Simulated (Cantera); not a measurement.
Input: 1 mol Si, 1 mol HBr, held at 540 Pa.

Equilibrium computed with Cantera from the NASA thermochemical tables; the gas is ideal and each condensed phase is pure. Candidate condensed phases: Br₂, Si; 19 gas species. The tables' values for SiBr, SiBr₃ are old estimates; treat these amounts as uncertain. The numbers say what is thermodynamically allowed, not how fast it happens. All values below are at 1723 K.

Base state: H₂ 0.378, SiBr₂ 0.353, HBr 0.221, Br 0.0429, SiBr 0.00228, SiBr₃ 0.00172, H 0.00153, Si 0.000182 (mole fractions); condensed: Si(l).

**Question.** What changes in the equilibrium state with this change: pressure from 540 Pa to 2.90 Pa?

**Answer.** 
```json
[
 {"species": "Br", "before": "0.0429", "after": "0.359"},
 {"species": "H₂", "before": "0.378", "after": "0.313"},
 {"species": "SiBr₂", "before": "0.353", "after": "0.133"},
 {"species": "HBr", "before": "0.221", "after": "0.123"},
 {"species": "Si", "before": "0.000182", "after": "0.0339"},
 {"species": "H", "before": "0.00153", "after": "0.0189"},
 {"species": "SiBr", "before": "0.00228", "after": "0.0191"},
 {"species": "SiBr₄", "before": "8.14e-5", "after": "6.20e-8"},
 {"species": "SiHBr₃", "before": "1.84e-5", "after": "2.07e-8"},
 {"species": "Si₃", "before": "2.14e-7", "after": "3.99e-5"},
 {"species": "Si(l), mol", "before": "0.634", "after": "0.757"}
]
```
